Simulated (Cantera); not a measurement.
Charge: 1 mol Si2H6, a varied amount of H2O, 0.23 mol CO2, equilibrated at 53.0 Pa.

Method: chemical equilibrium by Gibbs-energy minimisation in Cantera with the NASA 1993 tables (ideal gas, pure condensed phases). Candidate condensed phases: C, C6H6, C7H8, C8H18, H2O, Si, SiC, SiO2; 123 gas species. The feed counts by its element totals alone. Mutual solubility and eutectic melting of coexisting phases are not modelled. The tables hold silica as quartz up to 1696 K and as liquid above; real silica turns to tridymite and cristobalite and melts near 1996 K. The numbers say what is thermodynamically allowed, not how fast it happens.

Stable condensed phases, one row left out:

```
T in K \ n(H2O) in mol
         0.32 0.59  1.1  1.9  3.4  6.2   11   20
   1550     A    A    A    B    B    B    B    B
   1500     A    A    A    B    B    B    B    B
   1400     C    C    C    C    B    B    B    B
   1350     C    C    C    C    D    B    B    B
   1300     C    C    C    C    D    B    B    B
   1250     C    C    C    C    D    B    B    B
   1200     C    C    C    C    D    B    B    B
   1150     C    C    C    C    D    B    B    B
   1100     C    C    C    C    E    B    B    B
   1050     C    C    C    C    E    B    B    B
   1000     C    C    C    C    E    B    B    B
    950     C    C    C    C    E    B    B    B
    900     C    C    C    C    E    B    B    B
```

A: Si + SiC; B: SiO2; C: Si + SiC + SiO2; D: SiC + SiO2; E: C + SiC + SiO2.

### Question
Give the row for 1450 K.

### Answer
0.32: Si + SiC; 0.59: Si + SiC; 1.1: Si + SiC; 1.9: SiC + SiO2; 3.4: SiO2; 6.2: SiO2; 11: SiO2; 20: SiO2.
